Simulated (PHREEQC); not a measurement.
PHREEQC input (Pitzer model, pitzer.dat):

```
SOLUTION 1
  temp 25
  units mol/kgw
  pH 7 charge
  Cl 3.03
  Li 2.7
  S(6) 0.099
  K 0.198
  Na 0.33
END
```

Output (species under 1e-10 mol/kgw left out):

```
Initial solution 1.

-----------------------------Solution composition------------------------------

	Elements           Molality       Moles

	Cl                3.030e+00   3.030e+00
	K                 1.980e-01   1.980e-01
	Li                2.700e+00   2.700e+00
	Na                3.300e-01   3.300e-01
	S(6)              9.900e-02   9.900e-02

----------------------------Description of solution----------------------------

                                       pH  =   6.703      Charge balance
                                       pe  =   4.000
    Specific Conductance (µS/cm,  25°C)  = 164754
                        Density (g/cm³)  =   1.07878
                               Volume (L)  =   1.06695
                        Activity of water  =   0.867
                 Ionic strength (mol/kgw)  =   3.327e+00
                       Mass of water (kg)  =   1.000e+00
                 Total alkalinity (eq/kg)  =   2.157e-16
                       Temperature (°C)  =  25.00
                  Electrical balance (eq)  =   8.968e-14
 Percent error, 100*(Cat-|An|)/(Cat+|An|)  =   0.00
                               Iterations  =  11
                         Gamma iterations  =   5
                      Osmotic coefficient  =   1.25085
                         Density of water  =   0.99704
                                  Total H  = 1.110124e+02
                                  Total O  = 5.590222e+01

----------------------------Distribution of species----------------------------

                                                    MacInnes  MacInnes
                                MacInnes       Log       Log       Log    mole V
   Species          Molality    Activity  Molality  Activity     Gamma  cm³/mol

   OH-             2.445e-07   4.426e-08    -6.612    -7.354    -0.742      1.21
   H+              7.809e-08   1.982e-07    -7.107    -6.703     0.404      0.00
   H2O             5.551e+01   8.665e-01     1.744    -0.062     0.000     18.07
Cl            3.030e+00
   Cl-             3.030e+00   1.731e+00     0.481     0.238    -0.243     19.62
K             1.980e-01
   K+              1.980e-01   2.086e-01    -0.703    -0.681     0.023     10.94
Li            2.700e+00
   Li+             2.700e+00   6.149e+00     0.431     0.789     0.357     -0.05
Na            3.300e-01
   Na+             3.300e-01   4.434e-01    -0.481    -0.353     0.128      0.58
S(6)          9.900e-02
   SO4-2           9.900e-02   1.613e-03    -1.004    -2.792    -1.788     23.29
   HSO4-           1.664e-07   3.044e-08    -6.779    -7.516    -0.738     41.68

------------------------------Saturation indices-------------------------------

  Phase               SI** log IAP   log K(298 K,   1 atm)

  Arcanite         -2.27     -4.15   -1.88  K2SO4
  Glaserite        -4.18     -7.98   -3.80  NaK3(SO4)2
  H2O(g)           -1.57     -0.06    1.50  H2O
  Halite           -1.70     -0.11    1.58  NaCl
  Mirabilite       -2.88     -4.12   -1.24  Na2SO4:10H2O
  Misenite        -54.40    -65.21  -10.81  K8H6(SO4)7
  Sylvite          -1.34     -0.44    0.90  KCl
  Thenardite       -3.20     -3.50   -0.30  Na2SO4

**For a gas, SI = log10(fugacity). Fugacity = pressure * phi / 1 atm.
  For ideal gases, phi = 1.
```

This is a speciation only: nothing precipitates in the calculation. Rows of some solids may be left out of the saturation table. The pe isn't typed and stays at its default of 4, so the indices of metals, sulfur and redox gases mean little.
